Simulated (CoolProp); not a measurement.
1-butene at 298.15 K and 0.174 MPa is throttled through a valve to 0.043 MPa with no heat exchange. Each further row changes one setting.

The numbers come from the reference Helmholtz-energy equation of state, Lemmon 2005 in CoolProp. It is a short technical equation, of lower accuracy than the large ones.

| case | temperature change (K) | final density (kg/m³) |
|---|---|---|
| as stated | -3.8 | 0.998 |
| outlet pressure 0.0129 MPa | -4.6 | 0.298 |
| outlet pressure 0.0559 MPa | -3.4 | 1.30 |
